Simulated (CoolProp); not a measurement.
The fluid at 208 K and 1.94 MPa is throttled through a valve to 0.0831 MPa with no heat exchange. The same conditions are run with several fluids, on thermodynamics alone (safety and materials aside).

The numbers come from the reference Helmholtz-energy equation of state of each fluid (sulfur dioxide: Gao 2016; octamethyltrisiloxane (MDM): Thol 2017; R1234yf: Lemmon 2022; n-hexane: Thol 2019; R22: Kamei 1995) in CoolProp.

| fluid | temperature change (K) | final density (kg/m³) |
|---|---|---|
| sulfur dioxide | (withheld) | (withheld) |
| octamethyltrisiloxane (MDM) | +1.0 | 903 |
| R1234yf | +0.7 | 1360 |
| n-hexane | +1.0 | (withheld) |
| R22 | +0.7 | 1480 |

### Question
What belongs in the gaps?

### Answer

- sulfur dioxide, temperature change (K): +0.6
- sulfur dioxide, final density (kg/m³): 1600
- n-hexane, final density (kg/m³): 732
